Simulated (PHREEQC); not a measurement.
Model water analysis in mg/kgw, 25 °C, pH 6.21, pe 11.6:

| constituent | mg/kgw |
|---|---|
| Na | 102 |
| K | 99.3 |
| Ca | 68.2 |
| Mg | 7.75 |
| Cl | 103 |
| S(6) as SO4 | 99 |
| Alkalinity as HCO3 | 367 |
| Ba | 2.75 |
| Br | 0.185 |
| Pb | 50.9 |

Valence states are taken as typed.

All values are PHREEQC results (ion-association model, phreeqc.dat), not measurements.

```json
[
 {"quantity": "CO2 (mol/kgw)", "before": "0.00690", "after": "0.0131"},
 {"quantity": "Ca+2 (mol/kgw)", "before": "0.00153", "after": "0.00291"},
 {"quantity": "SO4-2 (mol/kgw)", "before": "0.000879", "after": "0.00165"},
 {"quantity": "Mg+2 (mol/kgw)", "before": "0.000283", "after": "0.000535"},
 {"quantity": "SI of Anglesite (PbSO4)", "before": "-0.19", "after": "+0.06"},
 {"quantity": "SI of Pb(OH)2 (Pb(OH)2)", "before": "-0.46", "after": "-0.42"}
]
```

### Question
Name the change that produced these shifts.
A. pH from 6.21 to 5.5 at the same alkalinity
B. all concentrations times 2 at the same typed pH
C. Pb from 50.9 to 102 mg/kgw
D. temperature from 25 to 55 °C at the same typed pH

### Answer
B, all concentrations times 2 at the same typed pH

No solid was allowed to form. Some of these states are supersaturated (in Cerussite, Barite, for instance).
